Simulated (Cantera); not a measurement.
**Reactions in the system H-O-V**

Cantera with NASA thermochemical tables; ideal gases at 1 bar, condensed phases pure. Values are per mole of reaction as written; species without (g) are pure solids or liquids, kept so even where they would boil at 1 bar. VO: taken at fixed stoichiometry.

H2(g) + V2O3 → 2 VO + H2O(g)

| T (K) | ΔH° (kJ) | ΔS° (J/K) | ΔG° (kJ) | log10 K |
|---|---|---|---|---|
| 798 | 107.2 | 25.8 | 86.6 | -5.67 |
| 848 | 106.7 | 25.2 | 85.3 | -5.26 |
| 898 | 106.3 | 24.8 | 84.1 | -4.89 |
| 948 | 106.0 | 24.4 | 82.8 | -4.56 |
| 998 | 105.7 | 24.1 | 81.6 | -4.27 |
| 1048 | 105.4 | 23.8 | 80.4 | -4.01 |
| 1098 | 105.1 | 23.6 | 79.3 | -3.77 |
